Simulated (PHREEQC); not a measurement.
HCl is added in steps, without added water, to 1 kg of water holding 0.008 mol NaH2PO4 and 0.00011 mol H4SiO4, at 25 °C. Oxygen alone is held at its pressure in air (log pO2 = -0.68). The system is closed to CO2. Solids allowed: SiO2(a), Halite. Others were left out.

Base run: PHREEQC, ion-association model, phreeqc.dat. Each further column changes one thing. The table gives pH.

```json
[
 {"HCl added (mol)": "0", "base": "4.76", "H4SiO4 from 0.00011 to 9.9e-05 mol/kgw": "4.76", "H4SiO4 replaced by K2SiO3 at the same molality": "5.54", "diluted 100-fold with water": "5.66", "no solid may form": "4.76"},
 {"HCl added (mol)": "0.0005083", "base": "3.62", "H4SiO4 from 0.00011 to 9.9e-05 mol/kgw": "3.62", "H4SiO4 replaced by K2SiO3 at the same molality": "3.86", "diluted 100-fold with water": "3.31", "no solid may form": "3.62"},
 {"HCl added (mol)": "0.001017", "base": "3.31", "H4SiO4 from 0.00011 to 9.9e-05 mol/kgw": "3.31", "H4SiO4 replaced by K2SiO3 at the same molality": "3.42", "diluted 100-fold with water": "3.01", "no solid may form": "3.31"},
 {"HCl added (mol)": "0.001779", "base": "3.06", "H4SiO4 from 0.00011 to 9.9e-05 mol/kgw": "3.06", "H4SiO4 replaced by K2SiO3 at the same molality": "3.12", "diluted 100-fold with water": "2.77", "no solid may form": "3.06"},
 {"HCl added (mol)": "0.002288", "base": "2.95", "H4SiO4 from 0.00011 to 9.9e-05 mol/kgw": "2.95", "H4SiO4 replaced by K2SiO3 at the same molality": "2.99", "diluted 100-fold with water": "2.67", "no solid may form": "2.95"},
 {"HCl added (mol)": "0.002796", "base": "2.85", "H4SiO4 from 0.00011 to 9.9e-05 mol/kgw": "2.85", "H4SiO4 replaced by K2SiO3 at the same molality": "2.89", "diluted 100-fold with water": "2.58", "no solid may form": "2.85"},
 {"HCl added (mol)": "0.003304", "base": "2.77", "H4SiO4 from 0.00011 to 9.9e-05 mol/kgw": "2.77", "H4SiO4 replaced by K2SiO3 at the same molality": "2.81", "diluted 100-fold with water": "2.51", "no solid may form": "2.77"},
 {"HCl added (mol)": "0.003812", "base": "2.71", "H4SiO4 from 0.00011 to 9.9e-05 mol/kgw": "2.71", "H4SiO4 replaced by K2SiO3 at the same molality": "2.73", "diluted 100-fold with water": "2.45", "no solid may form": "2.71"},
 {"HCl added (mol)": "0.004321", "base": "2.65", "H4SiO4 from 0.00011 to 9.9e-05 mol/kgw": "2.65", "H4SiO4 replaced by K2SiO3 at the same molality": "2.67", "diluted 100-fold with water": "2.40", "no solid may form": "2.65"},
 {"HCl added (mol)": "0.005083", "base": "2.57", "H4SiO4 from 0.00011 to 9.9e-05 mol/kgw": "2.57", "H4SiO4 replaced by K2SiO3 at the same molality": "2.59", "diluted 100-fold with water": "2.33", "no solid may form": "2.57"},
 {"HCl added (mol)": "0.005592", "base": "2.52", "H4SiO4 from 0.00011 to 9.9e-05 mol/kgw": "2.52", "H4SiO4 replaced by K2SiO3 at the same molality": "2.54", "diluted 100-fold with water": "2.29", "no solid may form": "2.52"},
 {"HCl added (mol)": "0.0061", "base": "2.48", "H4SiO4 from 0.00011 to 9.9e-05 mol/kgw": "2.48", "H4SiO4 replaced by K2SiO3 at the same molality": "2.50", "diluted 100-fold with water": "2.25", "no solid may form": "2.48"}
]
```

 Solids allowed in the column 'H4SiO4 replaced by K2SiO3 at the same molality': SiO2(a), Halite, Sylvite.
